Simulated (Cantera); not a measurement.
An adiabatic, constant-pressure homogeneous reactor starts with C2H4 : O2 : N2 = 1 : 4 : 15 (molar parts), equivalence ratio 0.75, at 1623 K and 9.87 atm. Integrator tolerance rtol = 1e-08.

Detailed kinetics in Cantera: GRI-Mech 3.0 (53 species, 325 reactions). GRI-Mech 3.0 was tuned for natural gas; its chemistry of ethylene as a main component is partial and can be far from experiment.

Problem. What does this change do: N2 15 to 28 parts?

Solution. 
```tsv
quantity	before	after
time of steepest temperature rise	3.25 µs	4.57 µs
temperature at 0.800 s	2903 K	2568 K
equilibrium temperature	2903 K	2568 K
x(C2H4) at 0.800 s	<1e-12 (gas-phase equilibrium <1e-12)	<1e-12 (gas-phase equilibrium <1e-12)
x(O2) at 0.800 s	0.0474 (gas-phase equilibrium 0.0474)	0.0270 (gas-phase equilibrium 0.0270)
x(CH3) at 0.800 s	<1e-12 (gas-phase equilibrium <1e-12)	<1e-12 (gas-phase equilibrium <1e-12)
x(CH2O) at 0.800 s	3.94e-10 (gas-phase equilibrium 3.94e-10)	2.01e-11 (gas-phase equilibrium 2.01e-11)
x(H) at 0.800 s	0.00233 (gas-phase equilibrium 0.00233)	0.000323 (gas-phase equilibrium 0.000323)
x(CH2CO) at 0.800 s	<1e-12 (gas-phase equilibrium <1e-12)	<1e-12 (gas-phase equilibrium <1e-12)
```

Problem. What does this change do: initial temperature 1623 to 1223 K?

Solution. 
| quantity | before | after |
|---|---|---|
| time of steepest temperature rise | 3.25 µs | 0.545 ms |
| temperature at 0.800 s | 2903 K | 2696 K |
| equilibrium temperature | 2903 K | 2696 K |
| x(C2H4) at 0.800 s | <1e-12 (gas-phase equilibrium <1e-12) | <1e-12 (gas-phase equilibrium <1e-12) |
| x(O2) at 0.800 s | 0.0474 (gas-phase equilibrium 0.0474) | 0.0460 (gas-phase equilibrium 0.0460) |
| x(CH3) at 0.800 s | <1e-12 (gas-phase equilibrium <1e-12) | <1e-12 (gas-phase equilibrium <1e-12) |
| x(CH2O) at 0.800 s | 3.94e-10 (gas-phase equilibrium 3.94e-10) | 9.67e-11 (gas-phase equilibrium 9.67e-11) |
| x(H) at 0.800 s | 0.00233 (gas-phase equilibrium 0.00233) | 0.000787 (gas-phase equilibrium 0.000787) |
| x(CH2CO) at 0.800 s | <1e-12 (gas-phase equilibrium <1e-12) | <1e-12 (gas-phase equilibrium <1e-12) |

Problem. What does this change do: pressure from 9.87 atm to 0.513 atm?

Solution. 
```tsv
quantity	before	after
time of steepest temperature rise	3.25 µs	44.2 µs
temperature at 0.800 s	2903 K	2707 K
equilibrium temperature	2903 K	2707 K
x(C2H4) at 0.800 s	<1e-12 (gas-phase equilibrium <1e-12)	<1e-12 (gas-phase equilibrium <1e-12)
x(O2) at 0.800 s	0.0474 (gas-phase equilibrium 0.0474)	0.0531 (gas-phase equilibrium 0.0531)
x(CH3) at 0.800 s	<1e-12 (gas-phase equilibrium <1e-12)	<1e-12 (gas-phase equilibrium <1e-12)
x(CH2O) at 0.800 s	3.94e-10 (gas-phase equilibrium 3.94e-10)	5.31e-11 (gas-phase equilibrium 5.31e-11)
x(H) at 0.800 s	0.00233 (gas-phase equilibrium 0.00233)	0.00680 (gas-phase equilibrium 0.00680)
x(CH2CO) at 0.800 s	<1e-12 (gas-phase equilibrium <1e-12)	<1e-12 (gas-phase equilibrium <1e-12)
```
